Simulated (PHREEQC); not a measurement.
Part of a PHREEQC output (ion-association model, phreeqc.dat) (species under 1e-09 mol/kgw left out):

```
Initial solution 1.

-----------------------------Solution composition------------------------------

	Elements           Molality       Moles

	Cl                5.600e-05   5.600e-05
	F                 1.303e-01   1.303e-01
	N(-3)             1.400e-04   1.400e-04
	Si                1.000e-04   1.000e-04

----------------------------Description of solution----------------------------

                                       pH  =   1.973      Charge balance
                                       pe  =   4.000
    Specific Conductance (µS/cm,  25°C)  = 4220
                        Density (g/cm³)  =   0.99815
                               Volume (L)  =   1.00447
                        Activity of water  =   0.998
                 Ionic strength (mol/kgw)  =   1.197e-02
                       Mass of water (kg)  =   1.000e+00
                 Total alkalinity (eq/kg)  =  -1.302e-01
                       Temperature (°C)  =  25.00
                  Electrical balance (eq)  =  -3.845e-14
 Percent error, 100*(Cat-|An|)/(Cat+|An|)  =  -0.00
                               Iterations  =  17
                                  Total H  = 1.111428e+02
                                  Total O  = 5.550622e+01

----------------------------Distribution of species----------------------------

                                               Log       Log       Log    mole V
   Species          Molality    Activity  Molality  Activity     Gamma  cm³/mol

   H+              1.173e-02   1.064e-02    -1.931    -1.973    -0.042      0.00
   H2O             5.551e+01   9.977e-01     1.744    -0.001     0.000     18.07
Cl            5.600e-05
   Cl-             5.600e-05   5.001e-05    -4.252    -4.301    -0.049     18.15
F             1.303e-01
   HF              1.145e-01   1.148e-01    -0.941    -0.940     0.001     12.50
   F-              8.066e-03   7.196e-03    -2.093    -2.143    -0.050     -1.24
   HF2-            3.545e-03   3.171e-03    -2.450    -2.499    -0.048     22.13
   SiF6-2          1.000e-04   6.469e-05    -4.000    -4.189    -0.189     42.87
N(-3)         1.400e-04
   NH4+            1.400e-04   1.244e-04    -3.854    -3.905    -0.051     18.03
Si            1.000e-04
   SiF6-2          1.000e-04   6.469e-05    -4.000    -4.189    -0.189     42.87

------------------------------Saturation indices-------------------------------

  Phase               SI** log IAP   log K(298 K,   1 atm)

  Chalcedony      -10.07    -13.62   -3.55  SiO2
  H2(g)           -11.99    -15.10   -3.10  H2
  H2O(g)           -1.50     -0.00    1.50  H2O
  NH3(g)          -12.97    -11.18    1.80  NH3
  O2(g)           -59.30    -62.19   -2.89  O2
  Quartz           -9.64    -13.62   -3.98  SiO2
  SiO2(a)         -10.91    -13.62   -2.71  SiO2

**For a gas, SI = log10(fugacity). Fugacity = pressure * phi / 1 atm.
  For ideal gases, phi = 1.
```

Problem. What share of the F does its main species hold, and what mean charge does dissolved F carry?

Solution. HF holds 88 % of the F; over all its species the charge per F is -0.09.

This is a speciation only: nothing precipitates in the calculation. Species that the database lacks are ignored. SiF6-2 is the database's only silicon fluoride. Rows of some solids may be left out of the saturation table. The pe isn't typed and stays at its default of 4, so the indices of metals, sulfur and redox gases mean little. The printed conductance leaves out ions that have no diffusion coefficient in the database.
